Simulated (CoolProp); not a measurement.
A single-stage vapour-compression cycle with the fluid: evaporating at 258.15 K (dew point), condensing at 291.15 K (bubble point), superheat 0 K, subcooling 2 K, compressor efficiency 0.6, no pressure losses. The same conditions are run with several fluids, on thermodynamics alone (safety and materials aside).

Computed with CoolProp (reference Helmholtz-energy equation of state of each fluid (chloromethane (R40): Thol 2014; sulfur dioxide: Gao 2016; R1234yf: Lemmon 2022; R404A: Lemmon 2003; R1233zd(E): Akasaka 2022; R152A: Outcalt 1996)). Blends and air are pseudo-pure fits.

```csv
fluid,cooling COP,pressure ratio,discharge temperature (K),refrigerating effect (kJ/kg),volumetric capacity (kJ/m³)
chloromethane (R40),4.20,3.18,[?],369,1340
sulfur dioxide,[?],3.82,[?],351,867
R1234yf,[?],3.04,302.7,[?],1390
R404A,3.85,[?],308.8,135,2490
R1233zd(E),4.26,4.20,314.1,174,258
R152A,4.20,3.24,[?],[?],1300
```

### Question
Complete the blanks.

### Answer

- chloromethane (R40), discharge temperature (K): 365.4
- sulfur dioxide, cooling COP: 4.17
- sulfur dioxide, discharge temperature (K): 390.8
- R1234yf, cooling COP: 4.01
- R1234yf, refrigerating effect (kJ/kg): 132
- R404A, pressure ratio: 2.88
- R152A, discharge temperature (K): 326.2
- R152A, refrigerating effect (kJ/kg): 269
